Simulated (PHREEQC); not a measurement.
0.057 g of hydrous ferric oxide (600 m²/g; 0.2 weak and 0.005 strong sites per Fe, Dzombak-Morel constants, diffuse double layer) in 1 kg of water with 0.3 mol/kgw of an inert sodium salt and 4.1e-06 mol NaAsO2 and 0.00011 mol NiCl2, at 25 °C; the pH is set by adding NaOH or the inert anion's acid. No oxygen is let in. No CO2 enters from the air. No solid was allowed to form.

Model: ion-association model, wateq4f.dat, run in PHREEQC.

```json
[
 {"pH": "4", "As sorbed (%)": "66.1", "Ni sorbed (%)": "0.0", "surface charge σ (C/m²)": "0.342", "surface potential ψ (mV)": "122"},
 {"pH": "4.67", "As sorbed (%)": "[?]", "Ni sorbed (%)": "0.0", "surface charge σ (C/m²)": "0.297", "surface potential ψ (mV)": "115"},
 {"pH": "6", "As sorbed (%)": "95.0", "Ni sorbed (%)": "[?]", "surface charge σ (C/m²)": "0.154", "surface potential ψ (mV)": "82"},
 {"pH": "6.67", "As sorbed (%)": "95.9", "Ni sorbed (%)": "5.9", "surface charge σ (C/m²)": "0.096", "surface potential ψ (mV)": "[?]"},
 {"pH": "7.33", "As sorbed (%)": "95.6", "Ni sorbed (%)": "22.2", "surface charge σ (C/m²)": "0.067", "surface potential ψ (mV)": "47"},
 {"pH": "8.67", "As sorbed (%)": "[?]", "Ni sorbed (%)": "59.7", "surface charge σ (C/m²)": "0.057", "surface potential ψ (mV)": "[?]"},
 {"pH": "9.33", "As sorbed (%)": "[?]", "Ni sorbed (%)": "65.2", "surface charge σ (C/m²)": "0.051", "surface potential ψ (mV)": "38"},
 {"pH": "10", "As sorbed (%)": "7.0", "Ni sorbed (%)": "63.6", "surface charge σ (C/m²)": "0.030", "surface potential ψ (mV)": "23"},
 {"pH": "11.33", "As sorbed (%)": "1.0", "Ni sorbed (%)": "45.7", "surface charge σ (C/m²)": "-0.080", "surface potential ψ (mV)": "-53"},
 {"pH": "12", "As sorbed (%)": "0.2", "Ni sorbed (%)": "25.5", "surface charge σ (C/m²)": "-0.203", "surface potential ψ (mV)": "-95"}
]
```

Task: Fill in the missing entries.

Result: 
- 4.67, As sorbed (%): 85.7
- 6, Ni sorbed (%): 2.0
- 6.67, surface potential ψ (mV): 61
- 8.67, As sorbed (%): 76.0
- 8.67, surface potential ψ (mV): 41
- 9.33, As sorbed (%): 30.8

Along this series the solution becomes supersaturated in solids that the run did not let form, among them Ni(OH)2.
